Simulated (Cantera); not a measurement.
A closed system holds: 1 mol Ti(NMe2)4, 0.85 mol C3H8, 18 mol N2, held at 0.133 bar.

Cantera equilibrium calculation (NASA polynomials, part measured and part estimated; ideal gas, pure solids and liquids). Candidate condensed phases: C, C6H6, C7H8, C8H18, Ti, TiC, TiN; 93 gas species. The feed counts by its element totals alone. TiN: taken at fixed stoichiometry. Kinetics and transport are ignored. All values below are at 1350 °C.

Base state: N2 0.558, H2 0.440, HCN 0.00117, H 0.000126, CH4 3.84e-5, HNC 2.85e-5, C2H2 (acetylene) 1.54e-5 (mole fractions); condensed: C(graphite) + TiN(s).

Question: What changes in the equilibrium state with this change: Ti(NMe2)4 replaced by Ti?

Answer: 
```tsv
species	before	after
N2	0.558	0.837
H2	0.440	0.162
HCN	0.00117	0.000868
CH4	3.84e-5	5.20e-6
C2H2 (acetylene)	1.54e-5	5.65e-6
C(graphite), mol	10.5	2.53
TiN(s), mol	1.00	1.00
```

Question: What changes in the equilibrium state with this change: Ti(NMe2)4 replaced by Ti(OiPr)4?

Answer: 
| species | before | after |
|---|---|---|
| N2 | 0.558 | 0.449 |
| H2 | 0.440 | 0.447 |
| CO | 0 | 0.103 |
| HCN | 0.00117 | 0.00105 |
| HNC | 2.85e-5 | 2.57e-5 |
| CH4 | 3.84e-5 | 3.94e-5 |
| C(graphite), mol | 10.5 | 10.5 |
| TiN(s), mol | 1.00 | 1.00 |
Further candidate phases: H2O, TiO, TiO2, Ti2O3, Ti3O5, Ti4O7.
